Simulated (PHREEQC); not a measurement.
Make-up at 20 °C: 0.11 mol Cu(NO3)2, 0.00012 mol H2SO4 and 0.00028 mol Na2SO4 per kg of water. Closed to the air; pH follows from the charge balance.

Model: ion-association model, wateq4f.dat, run in PHREEQC.

Task: Give the saturation index SI = log(IAP/K) of Chalcanthite (CuSO4:5H2O), Tenorite (CuO), Cu2(OH)3NO3 (Cu2(OH)3NO3), Brochantite (Cu4(OH)6SO4), Cu(OH)2 (Cu(OH)2), before anything precipitates. Which could form?

Result: Chalcanthite -3.25; Tenorite -1.89; Cu2(OH)3NO3 -2.17; Brochantite -3.47; Cu(OH)2 -2.91. All of them are undersaturated. (pH 3.72.)

A positive SI says that a solid can form, not how fast.
